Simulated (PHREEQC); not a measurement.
PHREEQC input (ion-association model, wateq4f.dat):

```
SOLUTION 1
  temp 25
  units mmol/kgw
  pH 7 charge
  Br 0.058
  K 0.058
END
```

Output:

```
Initial solution 1.

-----------------------------Solution composition------------------------------

	Elements           Molality       Moles

	Br                5.800e-05   5.800e-05
	K                 5.800e-05   5.800e-05

----------------------------Description of solution----------------------------

                                       pH  =   7.000      Charge balance
                                       pe  =   4.000
                        Activity of water  =   1.000
                 Ionic strength (mol/kgw)  =   5.810e-05
                       Mass of water (kg)  =   1.000e+00
                 Total alkalinity (eq/kg)  =  -2.347e-19
                       Temperature (°C)  =  25.00
                  Electrical balance (eq)  =   5.557e-16
 Percent error, 100*(Cat-|An|)/(Cat+|An|)  =   0.00
                               Iterations  =   2
                                  Total H  = 1.110124e+02
                                  Total O  = 5.550622e+01

----------------------------Distribution of species----------------------------

                                               Log       Log       Log    mole V
   Species          Molality    Activity  Molality  Activity     Gamma  cm³/mol

   H+              1.009e-07   1.001e-07    -6.996    -7.000    -0.004      0.00
   OH-             1.009e-07   1.000e-07    -6.996    -7.000    -0.004     (0)
   H2O             5.551e+01   1.000e+00     1.744    -0.000     0.000     18.07
Br            5.800e-05
   Br-             5.800e-05   5.749e-05    -4.237    -4.240    -0.004     (0)
H(0)          1.418e-25
   H2              7.088e-26   7.088e-26   -25.149   -25.149     0.000     (0)
K             5.800e-05
   K+              5.800e-05   5.749e-05    -4.237    -4.240    -0.004     (0)
O(0)          0.000e+00
   O2              0.000e+00   0.000e+00   -42.081   -42.081     0.000     (0)

------------------------------Saturation indices-------------------------------

  Phase               SI** log IAP   log K(298 K,   1 atm)

  H2(g)           -22.00    -25.15   -3.15  H2
  H2O(g)           -1.51     -0.00    1.51  H2O
  O2(g)           -39.19    -42.08   -2.89  O2

**For a gas, SI = log10(fugacity). Fugacity = pressure * phi / 1 atm.
  For ideal gases, phi = 1.
```

This is a speciation only: nothing precipitates in the calculation. Species that the database lacks are ignored. Rows of some solids may be left out of the saturation table. The pe isn't typed and stays at its default of 4, so the indices of metals, sulfur and redox gases mean little.
